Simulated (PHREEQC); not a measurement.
Part of a PHREEQC output (ion-association model, phreeqc.dat) (species under 1e-09 mol/kgw left out):

```
Initial solution 1.

-----------------------------Solution composition------------------------------

	Elements           Molality       Moles

	C(4)              1.300e-02   1.300e-02
	Cl                1.700e-03   1.700e-03
	K                 2.600e-02   2.600e-02
	Li                8.900e-03   8.900e-03
	Na                1.700e-03   1.700e-03
	Si                1.100e-05   1.100e-05

----------------------------Description of solution----------------------------

                                       pH  =  12.032      Charge balance
                                       pe  =   4.000
    Specific Conductance (µS/cm,  20°C)  = 4538
                        Density (g/cm³)  =   1.00016
                               Volume (L)  =   1.00196
                        Activity of water  =   0.999
                 Ionic strength (mol/kgw)  =   4.917e-02
                       Mass of water (kg)  =   1.000e+00
                 Total alkalinity (eq/kg)  =   3.490e-02
                       Total CO2 (mol/kg)  =   1.300e-02
                       Temperature (°C)  =  20.00
                  Electrical balance (eq)  =  -2.266e-10
 Percent error, 100*(Cat-|An|)/(Cat+|An|)  =  -0.00
                               Iterations  =   8
                                  Total H  = 1.110217e+02
                                  Total O  = 5.555431e+01

----------------------------Distribution of species----------------------------

                                               Log       Log       Log    mole V
   Species          Molality    Activity  Molality  Activity     Gamma  cm³/mol

   OH-             9.049e-03   7.365e-03    -2.043    -2.133    -0.089     -4.11
   H2O             5.551e+01   9.990e-01     1.744    -0.000     0.000     18.05
C(4)          1.300e-02
   CO3-2           1.270e-02   6.050e-03    -1.896    -2.218    -0.322     -5.02
   HCO3-           1.606e-04   1.334e-04    -3.794    -3.875    -0.081     24.57
   NaCO3-          1.368e-04   1.127e-04    -3.864    -3.948    -0.084     -1.15
   NaHCO3          9.867e-08   9.979e-08    -7.006    -7.001     0.005      1.80
Cl            1.700e-03
   Cl-             1.700e-03   1.389e-03    -2.770    -2.857    -0.088     18.08
K             2.600e-02
   K+              2.600e-02   2.120e-02    -1.585    -1.674    -0.089      8.99
Li            8.900e-03
   Li+             8.900e-03   7.435e-03    -2.051    -2.129    -0.078     -1.10
Na            1.700e-03
   Na+             1.563e-03   1.293e-03    -2.806    -2.888    -0.082     -1.49
   NaCO3-          1.368e-04   1.127e-04    -3.864    -3.948    -0.084     -1.15
   NaHCO3          9.867e-08   9.979e-08    -7.006    -7.001     0.005      1.80
Si            1.100e-05
   H3SiO4-         1.004e-05   8.215e-06    -4.998    -5.085    -0.087     28.01
   H2SiO4-2        9.036e-07   4.304e-07    -6.044    -6.366    -0.322     (0)
   H4SiO4          6.122e-08   6.192e-08    -7.213    -7.208     0.005     52.53

------------------------------Saturation indices-------------------------------

  Phase               SI** log IAP   log K(293 K,   1 atm)

  Chalcedony       -3.60     -7.21   -3.61  SiO2
  CO2(g)           -8.12     -9.52   -1.41  CO2
  H2(g)           -32.10    -35.19   -3.09  H2
  H2O(g)           -1.63     -0.00    1.63  H2O
  Halite           -7.31     -5.75    1.57  NaCl
  O2(g)           -20.78    -23.64   -2.85  O2
  Quartz           -3.15     -7.21   -4.06  SiO2
  SiO2(a)          -4.45     -7.21   -2.75  SiO2
  Sylvite          -5.41     -4.53    0.87  KCl

**For a gas, SI = log10(fugacity). Fugacity = pressure * phi / 1 atm.
  For ideal gases, phi = 1.
```

Task: What share of the Na does its main species hold, and what mean charge does dissolved Na carry?

Result: Na+ holds 92 % of the Na; over all its species the charge per Na is 0.84.

This is a speciation only: nothing precipitates in the calculation. Complexes and solids missing from the database can't appear. Rows of some solids may be left out of the saturation table. The pe isn't typed and stays at its default of 4, so the indices of metals, sulfur and redox gases mean little.
